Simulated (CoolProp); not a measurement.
A single-stage vapour-compression cycle with the fluid: evaporating at 227.15 K (dew point), condensing at 263.15 K (bubble point), superheat 10 K, subcooling 8 K, compressor efficiency 0.7, no pressure losses. The same conditions are run with several fluids, on thermodynamics alone (safety and materials aside).

The numbers come from the reference Helmholtz-energy equation of state of each fluid (n-butane: Bücker 2006; R1234yf: Lemmon 2022; R13: Platzer 1990; hydrogen sulfide: Lemmon 2006; CHF3 (R23): Penoncello 2003; R1123: Akasaka 2020) in CoolProp. The equations of Platzer and Polt are older, rougher fits.

Q: Rank n-butane, R1234yf, R13, hydrogen sulfide, CHF3 (R23), R1123 by cooling COP, highest first.

A: n-butane (4.11), R1234yf (4.05), R1123 (3.92), hydrogen sulfide (3.81), R13 (3.73), CHF3 (R23) (3.66)

```tsv
fluid	pressure ratio	discharge temperature (K)	refrigerating effect (kJ/kg)	volumetric capacity (kJ/m³)
n-butane	5.80	297.0	376	134
R1234yf	4.82	289.4	163	444
R13	3.12	295.7	107	3090
hydrogen sulfide	3.83	366.2	483	1710
CHF3 (R23)	3.35	314.3	175	3900
R1123	3.82	302.8	184	1690
```
